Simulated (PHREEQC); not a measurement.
Dissolve 71 mmol/kgw HBr, 0.46 mmol/kgw FeCl3 and 15 mmol/kgw H3BO3 at 25 °C. Closed to the air; pH follows from the charge balance.

Computed with PHREEQC (ion-association model, wateq4f.dat).

### Question
Give the saturation index SI = log(IAP/K) of Fe(OH)3(a) (Fe(OH)3), Hematite (Fe2O3), Goethite (FeOOH), before anything precipitates. Which could form?

### Answer
Fe(OH)3(a) -5.28; Hematite +3.24; Goethite +0.62. Supersaturated: Hematite, Goethite. (pH 1.23.)
